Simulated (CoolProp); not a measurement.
Vapour pressure (bar) of CF3OCH3 (HFE-143m): the reference equation beside estimates from Tc = 104.8 °C, pc = 36.45 bar, ω = 0.289. Clausius-Clapeyron is anchored at 56.45 °C with a constant enthalpy of vaporisation of 14.59 kJ/mol.

Computed with CoolProp (reference Helmholtz-energy equation of state, Akasaka 2012).

```tsv
T (°C)	reference	Clausius-Clapeyron	Redlich-Kwong	Soave-Redlich-Kwong
24.85	5.718	7.470	8.082	5.788
30.15	6.658	8.280	9.169	6.748
35.35	7.689	9.128	(withheld)	7.801
40.65	(withheld)	10.05	(withheld)	8.997
45.95	10.16	11.03	13.00	(withheld)
51.15	11.56	12.04	14.47	11.76
56.45	13.14	13.14	16.07	(withheld)
61.75	14.87	14.29	17.79	15.14
66.95	(withheld)	15.48	19.60	17.03
72.25	18.80	(withheld)	21.56	19.14
77.45	21.02	18.07	23.60	21.39
82.75	23.48	19.47	(withheld)	23.86
```

### Question
Complete the blanks.

### Answer

- 35.35, Redlich-Kwong: 10.33
- 40.65, reference: 8.858
- 40.65, Redlich-Kwong: 11.61
- 45.95, Soave-Redlich-Kwong: 10.32
- 56.45, Soave-Redlich-Kwong: 13.37
- 66.95, reference: 16.73
- 72.25, Clausius-Clapeyron: 16.76
- 82.75, Redlich-Kwong: 25.81

Absolute difference from the reference over all 12 rows, mean and median: Clausius-Clapeyron 12.8 and 12.2 %, Redlich-Kwong 24.5 and 23.7 %, Soave-Redlich-Kwong 1.6 and 1.7 %.
